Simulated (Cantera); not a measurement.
# Dilute partial oxidation

A perfectly stirred reactor is fed with C₂H₆ : O₂ : N₂ = 0.0063 : 0.02 : 1 (molar parts), equivalence ratio 1.1, at 9.20 bar; it is held at 923 K, and followed from long to short residence time.

Cantera simulation using GRI-Mech 3.0 (53 species, 325 reactions); the numbers are that mechanism's predictions, not measurements. The temperature is held fixed by assumption; the heat of reaction is taken as removed at once.

| τ (s) | x C₂H₆ | x O₂ | x HO₂ | x OH | x CO₂ | x N₂O | x CH₂O |
|---|---|---|---|---|---|---|---|
| 6.9 | 9.21e-5 | 0.000815 | 2.78e-6 | 1.58e-8 | 0.00878 | 3.70e-8 | 1.67e-5 |
| 2.2 | 0.000142 | 0.00193 | 5.28e-6 | 3.33e-8 | 0.00752 | 2.61e-8 | 2.39e-5 |
| 0.68 | 0.000273 | 0.00420 | 9.50e-6 | 5.64e-8 | 0.00529 | 1.37e-8 | 4.08e-5 |
| 0.21 | 0.000637 | 0.00821 | 1.57e-5 | 7.45e-8 | 0.00245 | 5.62e-9 | 7.38e-5 |
| 0.067 | 0.00614 | 0.0195 | 2.55e-8 | <1e-12 | <1e-12 | <1e-12 | 2.23e-9 |
| 0.021 | 0.00614 | 0.0195 | 8.11e-9 | <1e-12 | <1e-12 | <1e-12 | 4.40e-10 |
| 0.0065 | 0.00614 | 0.0195 | 2.42e-9 | <1e-12 | <1e-12 | <1e-12 | 1.05e-10 |
| 0.0020 | 0.00614 | 0.0195 | 6.52e-10 | <1e-12 | <1e-12 | <1e-12 | 2.60e-11 |
| 0.00064 | 0.00614 | 0.0195 | 1.50e-10 | <1e-12 | <1e-12 | <1e-12 | 5.88e-12 |
x: mole fraction; the columns are a selection and need not sum to one.
